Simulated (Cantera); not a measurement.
Source: NASA polynomial tables (part measured, part estimated), evaluated in Cantera. Values are per mole of reaction as written; species without (g) are pure solids or liquids, kept so even where they would boil at 1 bar. VN, VO: taken at fixed stoichiometry.

Between 300 and 1623 K, where is each reaction favourable under standard conditions?
- 2 V + NO(g) = VO + VN
- V₂O₄ + 2 NO(g) = 6 O(g) + 2 VN


- 2 V + NO(g) = VO + VN: ΔG° is -683 kJ at 300 K and -448 kJ at 1623 K; it stays negative (K > 1). ΔH° is -716 kJ and ΔS° -165 J/K at 1623 K.
- V₂O₄ + 2 NO(g) = 6 O(g) + 2 VN: ΔG° is 2151 kJ at 300 K and 1481 kJ at 1623 K; it stays positive (K < 1). ΔH° is 2306 kJ and ΔS° 509 J/K at 1623 K.
